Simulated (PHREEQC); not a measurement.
PHREEQC input (Pitzer model, pitzer.dat):

```
SOLUTION 1
  temp 25
  units mol/kgw
  pH 7 charge
  Cl 2.476
  Mg 1.2
  Ca 0.038
END
```

Output (species under 1e-08 mol/kgw left out):

```
Initial solution 1.

-----------------------------Solution composition------------------------------

	Elements           Molality       Moles

	Ca                3.800e-02   3.800e-02
	Cl                2.476e+00   2.476e+00
	Mg                1.200e+00   1.200e+00

----------------------------Description of solution----------------------------

                                       pH  =   5.769      Charge balance
                                       pe  =   4.000
    Specific Conductance (µS/cm,  25°C)  = 102619
                        Density (g/cm³)  =   1.08735
                               Volume (L)  =   1.02862
                        Activity of water  =   0.923
                 Ionic strength (mol/kgw)  =   3.714e+00
                       Mass of water (kg)  =   1.000e+00
                 Total alkalinity (eq/kg)  =   2.069e-15
                       Temperature (°C)  =  25.00
                  Electrical balance (eq)  =  -1.255e-10
 Percent error, 100*(Cat-|An|)/(Cat+|An|)  =  -0.00
                               Iterations  =  10
                         Gamma iterations  =   4
                      Osmotic coefficient  =   1.19749
                         Density of water  =   0.99704
                                  Total H  = 1.110124e+02
                                  Total O  = 5.550622e+01

----------------------------Distribution of species----------------------------

                                                    MacInnes  MacInnes
                                MacInnes       Log       Log       Log    mole V
   Species          Molality    Activity  Molality  Activity     Gamma  cm³/mol

   H+              8.152e-07   1.701e-06    -6.089    -5.769     0.319      0.00
   OH-             4.923e-08   5.492e-09    -7.308    -8.260    -0.953      1.73
   H2O             5.551e+01   9.230e-01     1.744    -0.035     0.000     18.07
Ca            3.800e-02
   Ca+2            3.800e-02   2.312e-02    -1.420    -1.636    -0.216    -15.18
Cl            2.476e+00
   Cl-             2.476e+00   1.423e+00     0.394     0.153    -0.241     19.70
Mg            1.200e+00
   Mg+2            1.200e+00   9.488e-01     0.079    -0.023    -0.102    -18.79
   MgOH+           7.660e-07   7.991e-07    -6.116    -6.097     0.018     (0)

------------------------------Saturation indices-------------------------------

  Phase               SI** log IAP   log K(298 K,   1 atm)

  Bischofite       -4.52      0.07    4.59  MgCl2:6H2O
  Brucite          -5.66    -16.54  -10.88  Mg(OH)2
  H2O(g)           -1.54     -0.03    1.50  H2O
  MgCl2_2H2O      -14.34      0.21   14.56  MgCl2:2H2O
  MgCl2_4H2O       -6.83      0.14    6.98  MgCl2:4H2O
  Portlandite     -12.97    -18.16   -5.19  Ca(OH)2

**For a gas, SI = log10(fugacity). Fugacity = pressure * phi / 1 atm.
  For ideal gases, phi = 1.
```

Precipitation was switched off in this run. Species that the database lacks are ignored. Rows of some solids may be left out of the saturation table. The pe isn't typed and stays at its default of 4, so the indices of metals, sulfur and redox gases mean little.
